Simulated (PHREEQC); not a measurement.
**Spent oxide etchant (model solution)**

Dissolve 0.0019 mol/kgw HF, 0.061 mol/kgw (NH4)2SiF6, 0.00021 mol/kgw H3AsO4 and 5.5e-05 mol/kgw HCl at 25 °C. Closed to the air; pH follows from the charge balance.

Model: ion-association model, wateq4f.dat, run in PHREEQC.

Give the saturation index SI = log(IAP/K) of Chalcedony (SiO2), Quartz (SiO2), SiO2(a) (SiO2), before anything precipitates. Which could form?

Chalcedony +0.26; Quartz +0.69; SiO2(a) -0.58. Supersaturated: Chalcedony, Quartz. (pH 2.94.)

SiF6-2 is the database's only silicon fluoride.
